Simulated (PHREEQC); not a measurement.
PHREEQC input (ion-association model, phreeqc.dat):

```
SOLUTION 1
  temp 25
  units mmol/kgw
  pH 2.66
  pe 9.3
  Na 2.45
  K 0.0808
  Ca 1.39
  Mg 0.154
  Cl 0.517
  S(6) 4.81
  O(0) 0.0871
  Mn(2) 0.00261
  B 0.0013
  Li 0.00666
  Cu(2) 0.114
  Ba 0.013
END
```

Output:

```
Initial solution 1.

-----------------------------Solution composition------------------------------

	Elements           Molality       Moles

	B                 1.300e-06   1.300e-06
	Ba                1.300e-05   1.300e-05
	Ca                1.390e-03   1.390e-03
	Cl                5.170e-04   5.170e-04
	Cu(2)             1.140e-04   1.140e-04
	K                 8.080e-05   8.080e-05
	Li                6.660e-06   6.660e-06
	Mg                1.540e-04   1.540e-04
	Mn(2)             2.610e-06   2.610e-06
	Na                2.450e-03   2.450e-03
	O(0)              8.710e-05   8.710e-05
	S(6)              4.810e-03   4.810e-03

----------------------------Description of solution----------------------------

                                       pH  =   2.660
                                       pe  =   9.300
    Specific Conductance (µS/cm,  25°C)  = 1615
                        Density (g/cm³)  =   0.99759
                               Volume (L)  =   1.00303
                        Activity of water  =   1.000
                 Ionic strength (mol/kgw)  =   1.327e-02
                       Mass of water (kg)  =   1.000e+00
                 Total alkalinity (eq/kg)  =  -3.004e-03
                       Temperature (°C)  =  25.00
                  Electrical balance (eq)  =  -1.248e-03
 Percent error, 100*(Cat-|An|)/(Cat+|An|)  =  -7.66
                               Iterations  =   4
                                  Total H  = 1.110154e+02
                                  Total O  = 5.552555e+01

---------------------------------Redox couples---------------------------------

	Redox couple             pe  Eh (volts)

	O(-2)/O(0)          17.7701      1.0512

----------------------------Distribution of species----------------------------

                                               Log       Log       Log    mole V
   Species          Molality    Activity  Molality  Activity     Gamma  cm³/mol

   H+              2.420e-03   2.188e-03    -2.616    -2.660    -0.044      0.00
   OH-             5.212e-12   4.626e-12   -11.283   -11.335    -0.052     -4.02
   H2O             5.551e+01   9.998e-01     1.744    -0.000     0.000     18.07
B             1.300e-06
   H3BO3           1.300e-06   1.304e-06    -5.886    -5.885     0.001     39.23
   H2BO3-          3.854e-13   3.430e-13   -12.414   -12.465    -0.051     (0)
Ba            1.300e-05
   Ba+2            7.386e-06   4.638e-06    -5.132    -5.334    -0.202    -12.49
   BaSO4           5.614e-06   5.631e-06    -5.251    -5.249     0.001     (0)
   BaOH+           8.047e-17   7.182e-17   -16.094   -16.144    -0.049     (0)
Ca            1.390e-03
   Ca+2            1.087e-03   6.934e-04    -2.964    -3.159    -0.195    -17.88
   CaSO4           2.978e-04   2.987e-04    -3.526    -3.525     0.001      7.50
   CaHSO4+         4.827e-06   4.295e-06    -5.316    -5.367    -0.051     (0)
   CaOH+           5.909e-14   5.259e-14   -13.228   -13.279    -0.051     (0)
Cl            5.170e-04
   Cl-             5.169e-04   4.592e-04    -3.287    -3.338    -0.051     18.15
   CuCl+           7.735e-08   6.877e-08    -7.112    -7.163    -0.051      0.71
   MnCl+           2.755e-09   2.459e-09    -8.560    -8.609    -0.049     -3.03
   CuCl2           1.691e-11   1.696e-11   -10.772   -10.771     0.001     31.02
   MnCl2           4.913e-13   4.928e-13   -12.309   -12.307     0.001     85.89
   MnCl3-          6.984e-17   6.233e-17   -16.156   -16.205    -0.049     43.46
   CuCl3-          3.108e-17   2.763e-17   -16.508   -16.559    -0.051     (0)
   CuCl4-2         1.002e-22   6.359e-23   -21.999   -22.197    -0.198     (0)
Cu(2)         1.140e-04
   Cu+2            8.648e-05   5.564e-05    -4.063    -4.255    -0.192    -26.36
   CuSO4           2.744e-05   2.752e-05    -4.562    -4.560     0.001     13.09
   CuCl+           7.735e-08   6.877e-08    -7.112    -7.163    -0.051      0.71
   CuOH+           2.860e-10   2.543e-10    -9.544    -9.595    -0.051     (0)
   CuCl2           1.691e-11   1.696e-11   -10.772   -10.771     0.001     31.02
   Cu(OH)2         2.421e-13   2.428e-13   -12.616   -12.615     0.001     (0)
   Cu2(OH)2+2      4.512e-14   2.830e-14   -13.346   -13.548    -0.203     (0)
   CuCl3-          3.108e-17   2.763e-17   -16.508   -16.559    -0.051     (0)
   CuCl4-2         1.002e-22   6.359e-23   -21.999   -22.197    -0.198     (0)
   Cu(OH)3-        7.513e-24   6.686e-24   -23.124   -23.175    -0.051     (0)
   Cu(OH)4-2       9.720e-34   6.097e-34   -33.012   -33.215    -0.203     (0)
H(0)          1.697e-27
   H2              8.485e-28   8.511e-28   -27.071   -27.070     0.001     28.61
K             8.080e-05
   K+              7.946e-05   7.054e-05    -4.100    -4.152    -0.052      9.08
   KSO4-           1.343e-06   1.201e-06    -5.872    -5.921    -0.049     34.18
Li            6.660e-06
   Li+             6.590e-06   5.902e-06    -5.181    -5.229    -0.048     -1.33
   LiSO4-          6.993e-08   6.241e-08    -7.155    -7.205    -0.049     (0)
Mg            1.540e-04
   Mg+2            1.129e-04   7.259e-05    -3.947    -4.139    -0.192    -21.57
   MgSO4           4.110e-05   4.122e-05    -4.386    -4.385     0.001      5.84
   MgOH+           1.343e-13   1.204e-13   -12.872   -12.919    -0.047     (0)
Mn(2)         2.610e-06
   Mn+2            2.043e-06   1.314e-06    -5.690    -5.881    -0.192    -19.67
   MnSO4           5.645e-07   5.662e-07    -6.248    -6.247     0.001     22.54
   MnCl+           2.755e-09   2.459e-09    -8.560    -8.609    -0.049     -3.03
   MnCl2           4.913e-13   4.928e-13   -12.309   -12.307     0.001     85.89
   MnOH+           1.730e-14   1.544e-14   -13.762   -13.811    -0.049     (0)
   MnCl3-          6.984e-17   6.233e-17   -16.156   -16.205    -0.049     43.46
   Mn(OH)3-        2.228e-33   1.988e-33   -32.652   -32.702    -0.049     (0)
Na            2.450e-03
   Na+             2.421e-03   2.158e-03    -2.616    -2.666    -0.050     -1.36
   NaSO4-          2.932e-05   2.621e-05    -4.533    -4.582    -0.049     14.46
   NaOH            9.953e-25   9.984e-25   -24.002   -24.001     0.001     (0)
O(0)          8.710e-05
   O2              4.355e-05   4.368e-05    -4.361    -4.360     0.001     30.40
S(6)          4.810e-03
   SO4-2           3.823e-03   2.422e-03    -2.418    -2.616    -0.198     14.83
   HSO4-           5.790e-04   5.153e-04    -3.237    -3.288    -0.051     40.35
   CaSO4           2.978e-04   2.987e-04    -3.526    -3.525     0.001      7.50
   MgSO4           4.110e-05   4.122e-05    -4.386    -4.385     0.001      5.84
   NaSO4-          2.932e-05   2.621e-05    -4.533    -4.582    -0.049     14.46
   CuSO4           2.744e-05   2.752e-05    -4.562    -4.560     0.001     13.09
   BaSO4           5.614e-06   5.631e-06    -5.251    -5.249     0.001     (0)
   CaHSO4+         4.827e-06   4.295e-06    -5.316    -5.367    -0.051     (0)
   KSO4-           1.343e-06   1.201e-06    -5.872    -5.921    -0.049     34.18
   MnSO4           5.645e-07   5.662e-07    -6.248    -6.247     0.001     22.54
   LiSO4-          6.993e-08   6.241e-08    -7.155    -7.205    -0.049     (0)

------------------------------Saturation indices-------------------------------

  Phase               SI** log IAP   log K(298 K,   1 atm)

  Barite            1.89     -7.95   -9.84  BaSO4
  Gypsum           -1.19     -5.77   -4.58  CaSO4:2H2O
  H2(g)           -23.97    -27.07   -3.10  H2
  H2O(g)           -1.50     -0.00    1.50  H2O
  Halite           -7.57     -6.00    1.57  NaCl
  Hausmannite     -38.79     22.24   61.03  Mn3O4
  Manganite       -13.94     11.40   25.34  MnOOH
  O2(g)            -1.47     -4.36   -2.89  O2
  Pyrochroite     -15.76     -0.56   15.20  Mn(OH)2
  Pyrolusite      -18.02     23.36   41.38  MnO2:H2O
  Sylvite          -8.39     -7.49    0.90  KCl

**For a gas, SI = log10(fugacity). Fugacity = pressure * phi / 1 atm.
  For ideal gases, phi = 1.
```

This is a speciation only: nothing precipitates in the calculation. Saturation is exceeded, for instance for Barite; the values hold only as long as no solid forms. Rows of some solids may be left out of the saturation table.
